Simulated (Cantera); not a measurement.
Mixture: C2H4 : O2 : N2 = 1.9 : 5.77 : 30 (molar parts), equivalence ratio 0.99, at 1.00 bar, adiabatic and at constant volume. Ignition delay is the time to a rise of 400 K.

Cantera simulation using GRI-Mech 3.0 (53 species, 325 reactions); the numbers are that mechanism's predictions, not measurements. GRI-Mech 3.0 was tuned for natural gas; its chemistry of ethylene as a main component is partial and can be far from experiment. Where the delays flatten at high temperature, the 400 K rule measures the pace of heat release, not the induction time.

Task: Predict: delay at 1198 K; delay at 1348 K; delay at 1498 K; delay at 1648 K; delay at 1798 K; apparent activation energy between 1648 and 1798 K.

Result: 
```json
{
 "delay at 1198 K": "0.477 ms",
 "delay at 1348 K": "82.2 µs",
 "delay at 1498 K": "37.3 µs",
 "delay at 1648 K": "21.5 µs",
 "delay at 1798 K": "13.9 µs",
 "apparent activation energy between 1648 and 1798 K": "71 kJ/mol"
}
```
